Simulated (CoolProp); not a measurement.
A single-stage vapour-compression cycle with the fluid: evaporating at 285.15 K (dew point), condensing at 313.15 K (bubble point), superheat 8 K, subcooling 2 K, compressor efficiency 0.75, no pressure losses. The same conditions are run with several fluids, on thermodynamics alone (safety and materials aside).

The numbers come from the reference Helmholtz-energy equation of state of each fluid (R1123: Akasaka 2020; vinyl chloride: Thol 2022; propane: Lemmon 2009; isopentane: Lemmon 2006; R123: Younglove 1994; R507A: Lemmon 2003) in CoolProp. Blends and air are pseudo-pure fits.

Q: Rank R1123, vinyl chloride, propane, isopentane, R123, R507A by cooling COP, highest first.

A: R123 (7.04), isopentane (7.00), vinyl chloride (6.95), propane (6.53), R507A (6.08), R1123 (5.68)

| fluid | pressure ratio | discharge temperature (K) | refrigerating effect (kJ/kg) | volumetric capacity (kJ/m³) |
|---|---|---|---|---|
| R1123 | 1.99 | 332.5 | 122 | 7920 |
| vinyl chloride | 2.30 | 345.8 | 301 | 2140 |
| propane | 2.03 | 328.8 | 301 | 4200 |
| isopentane | 2.68 | 321.4 | 309 | 532 |
| R123 | 2.81 | 327.7 | 156 | 550 |
| R507A | 2.09 | 327.6 | 120 | 5280 |
